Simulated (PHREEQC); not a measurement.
PHREEQC input (ion-association model, wateq4f.dat):

```
SOLUTION 1
  temp 25
  units mol/kgw
  pH 7 charge
  N(5) 0.014
  Cl 0.000135
  Al 4.5e-05
  S(6) 0.12
  Mn(2) 0.12
END
```

Output (species under 1e-12 mol/kgw left out):

```
Initial solution 1.

-----------------------------Solution composition------------------------------

	Elements           Molality       Moles

	Al                4.500e-05   4.500e-05
	Cl                1.350e-04   1.350e-04
	Mn(2)             1.200e-01   1.200e-01
	N(5)              1.400e-02   1.400e-02
	S(6)              1.200e-01   1.200e-01

----------------------------Description of solution----------------------------

                                       pH  =   2.384      Charge balance
                                       pe  =   4.000
                        Activity of water  =   0.996
                 Ionic strength (mol/kgw)  =   2.668e-01
                       Mass of water (kg)  =   1.000e+00
                 Total alkalinity (eq/kg)  =  -1.400e-02
                       Temperature (°C)  =  25.00
                  Electrical balance (eq)  =   4.358e-15
 Percent error, 100*(Cat-|An|)/(Cat+|An|)  =   0.00
                               Iterations  =  13
                                  Total H  = 1.110264e+02
                                  Total O  = 5.602822e+01

----------------------------Distribution of species----------------------------

                                               Log       Log       Log    mole V
   Species          Molality    Activity  Molality  Activity     Gamma  cm³/mol

   H+              5.253e-03   4.132e-03    -2.280    -2.384    -0.104      0.00
   OH-             3.532e-12   2.414e-12   -11.452   -11.617    -0.165     (0)
   H2O             5.551e+01   9.965e-01     1.744    -0.002     0.000     18.07
Al            4.500e-05
   AlSO4+          2.786e-05   1.975e-05    -4.555    -4.704    -0.149     (0)
   Al(SO4)2-       1.360e-05   9.641e-06    -4.866    -5.016    -0.149     (0)
   Al+3            3.511e-06   4.047e-07    -5.455    -6.393    -0.938     (0)
   AlHSO4+2        2.461e-08   7.237e-09    -7.609    -8.140    -0.532     (0)
   AlOH+2          3.439e-09   9.694e-10    -8.464    -9.013    -0.550     (0)
   Al(OH)2+        2.515e-12   1.832e-12   -11.600   -11.737    -0.137     (0)
Cl            1.350e-04
   Cl-             1.251e-04   8.628e-05    -3.903    -4.064    -0.161     (0)
   MnCl+           9.910e-06   7.137e-06    -5.004    -5.146    -0.143     (0)
   MnCl2           2.528e-10   2.688e-10    -9.597    -9.571     0.027     (0)
Mn(2)         1.200e-01
   Mn+2            6.757e-02   2.030e-02    -1.170    -1.692    -0.522     (0)
   MnSO4           5.241e-02   5.573e-02    -1.281    -1.254     0.027     (0)
   MnCl+           9.910e-06   7.137e-06    -5.004    -5.146    -0.143     (0)
   Mn(NO3)2        6.655e-06   7.077e-06    -5.177    -5.150     0.027     (0)
   MnCl2           2.528e-10   2.688e-10    -9.597    -9.571     0.027     (0)
   MnOH+           1.747e-10   1.259e-10    -9.758    -9.900    -0.143     (0)
N(5)          1.400e-02
   NO3-            1.399e-02   9.357e-03    -1.854    -2.029    -0.175     (0)
   Mn(NO3)2        6.655e-06   7.077e-06    -5.177    -5.150     0.027     (0)
S(6)          1.200e-01
   SO4-2           5.879e-02   1.543e-02    -1.231    -1.811    -0.581     (0)
   MnSO4           5.241e-02   5.573e-02    -1.281    -1.254     0.027     (0)
   HSO4-           8.747e-03   6.201e-03    -2.058    -2.208    -0.149     (0)
   AlSO4+          2.786e-05   1.975e-05    -4.555    -4.704    -0.149     (0)
   Al(SO4)2-       1.360e-05   9.641e-06    -4.866    -5.016    -0.149     (0)
   AlHSO4+2        2.461e-08   7.237e-09    -7.609    -8.140    -0.532     (0)

------------------------------Saturation indices-------------------------------

  Phase               SI** log IAP   log K(298 K,   1 atm)

  Al(OH)3(a)      -10.05      0.75   10.80  Al(OH)3
  Basaluminite    -26.26     -3.56   22.70  Al4(OH)10SO4
  Birnessite      -27.76     15.84   43.60  MnO2
  Boehmite         -7.83      0.76    8.58  AlOOH
  Diaspore         -6.12      0.76    6.88  AlOOH
  Gibbsite         -7.36      0.75    8.11  Al(OH)3
  H2(g)           -12.77    -15.92   -3.15  H2
  H2O(g)           -1.51     -0.00    1.51  H2O
  Hausmannite     -39.04     21.99   61.03  Mn3O4
  Jurbanite        -2.59     -5.82   -3.23  AlOHSO4
  Manganite       -15.88      9.46   25.34  MnOOH
  MnCl2:4H2O      -12.54     -9.83    2.71  MnCl2:4H2O
  MnSO4            -6.17     -3.50    2.67  MnSO4
  Nsutite         -26.72     15.84   42.56  MnO2
  O2(g)           -57.66    -60.55   -2.89  O2
  Pyrochroite     -12.13      3.07   15.20  Mn(OH)2
  Pyrolusite      -25.54     15.84   41.38  MnO2

**For a gas, SI = log10(fugacity). Fugacity = pressure * phi / 1 atm.
  For ideal gases, phi = 1.
```

No solid was allowed to form. Rows of some solids may be left out of the saturation table. The pe isn't typed and stays at its default of 4, so the indices of metals, sulfur and redox gases mean little.
